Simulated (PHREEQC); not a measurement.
Part of a PHREEQC output (ion-association model, phreeqc.dat) (species under 1e-09 mol/kgw left out):

```
Initial solution 1.

-----------------------------Solution composition------------------------------

	Elements           Molality       Moles

	Cl                1.400e+00   1.400e+00
	Fe(2)             5.100e-04   5.100e-04
	S(6)              5.100e-04   5.100e-04

----------------------------Description of solution----------------------------

                                       pH  =  -0.012      Charge balance
                                       pe  =   4.000
    Specific Conductance (µS/cm,  25°C)  = 349005
                        Density (g/cm³)  =   1.02079
                               Volume (L)  =   1.02972
                        Activity of water  =   0.952
                 Ionic strength (mol/kgw)  =   1.401e+00
                       Mass of water (kg)  =   1.000e+00
                 Total alkalinity (eq/kg)  =  -1.400e+00
                       Temperature (°C)  =  25.00
                  Electrical balance (eq)  =   4.361e-09
 Percent error, 100*(Cat-|An|)/(Cat+|An|)  =   0.00
                               Iterations  =  10
                                  Total H  = 1.124124e+02
                                  Total O  = 5.550826e+01

----------------------------Distribution of species----------------------------

                                               Log       Log       Log    mole V
   Species          Molality    Activity  Molality  Activity     Gamma  cm³/mol

   H+              1.400e+00   1.028e+00     0.146     0.012    -0.134      0.00
   H2O             5.551e+01   9.524e-01     1.744    -0.021     0.000     18.07
Cl            1.400e+00
   Cl-             1.400e+00   8.309e-01     0.146    -0.080    -0.227     19.10
   FeCl+           1.018e-04   8.820e-05    -3.992    -4.055    -0.062     (0)
Fe(2)         5.100e-04
   Fe+2            4.078e-04   7.689e-05    -3.390    -4.114    -0.725    -20.17
   FeCl+           1.018e-04   8.820e-05    -3.992    -4.055    -0.062     (0)
   FeHSO4+         4.422e-07   3.833e-07    -6.354    -6.417    -0.062     (0)
   FeSO4           4.110e-08   5.674e-08    -7.386    -7.246     0.140     18.97
S(6)          5.100e-04
   HSO4-           4.783e-04   4.146e-04    -3.320    -3.382    -0.062     41.24
   SO4-2           3.121e-05   4.150e-06    -4.506    -5.382    -0.876     18.86
   FeHSO4+         4.422e-07   3.833e-07    -6.354    -6.417    -0.062     (0)
   FeSO4           4.110e-08   5.674e-08    -7.386    -7.246     0.140     18.97

------------------------------Saturation indices-------------------------------

  Phase               SI** log IAP   log K(298 K,   1 atm)

  H2(g)            -8.03    -11.13   -3.10  H2
  H2O(g)           -1.52     -0.02    1.50  H2O
  Melanterite      -7.44     -9.64   -2.21  FeSO4:7H2O
  O2(g)           -67.28    -70.17   -2.89  O2

**For a gas, SI = log10(fugacity). Fugacity = pressure * phi / 1 atm.
  For ideal gases, phi = 1.
```

Question: What share of the Fe does its main species hold, and what mean charge does dissolved Fe carry?

Answer: Fe+2 holds 80 % of the Fe; over all its species the charge per Fe is 1.80.

Precipitation was switched off in this run. The ionic strength is past about 0.7 mol/kgw, beyond the range of this activity model, so the values are rough. Rows of some solids may be left out of the saturation table. The pe isn't typed and stays at its default of 4, so the indices of metals, sulfur and redox gases mean little.
